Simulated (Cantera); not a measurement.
Feed: 1 mol Si, 8.1 mol CO, 52 mol H₂.

Equilibrium computed with Cantera from the NASA thermochemical tables; the gas is ideal and each condensed phase is pure. Candidate condensed phases: C, C₆H₆, C₇H₈, C₈H₁₈, H₂O, Si, SiC, SiO₂; 123 gas species. Mutual solubility and eutectic melting of coexisting phases are not modelled. The tables hold silica as quartz up to 1696 K and as liquid above; real silica turns to tridymite and cristobalite and melts near 1996 K. Kinetics and transport are ignored.

Stable condensed phases, one row left out:

```
T in K \ P in Pa
              10      61     370    2200   13000   82000  500000 3000000
   1873        A       A       A       A       A       A       B       C
   1773        A       A       A       A       A       A       B       C
   1673        A       A       A       A       A       B       C       C
   1573        A       A       A       A       B       C       C       D
   1473        A       A       A       B       E       C       C       D
   1373        A       A       B       E       C       C       C       D
   1273        B       B       C       C       C       C       C       D
   1073        C       C       C       C       C       C       D       D
    973        C       C       C       C       C       C       D       D
    873        C       C       C       C       C       D       D       D
    773        C       C       C       C       D       D       D       D
```

A: SiC; B: SiC + SiO₂; C: C + SiO₂; D: SiO₂; E: C + SiC + SiO₂.

Problem. Give the row for 1173 K.

Solution. 10: SiC + SiO₂; 61: C + SiO₂; 370: C + SiO₂; 2200: C + SiO₂; 13000: C + SiO₂; 82000: C + SiO₂; 500000: SiO₂; 3000000: SiO₂.
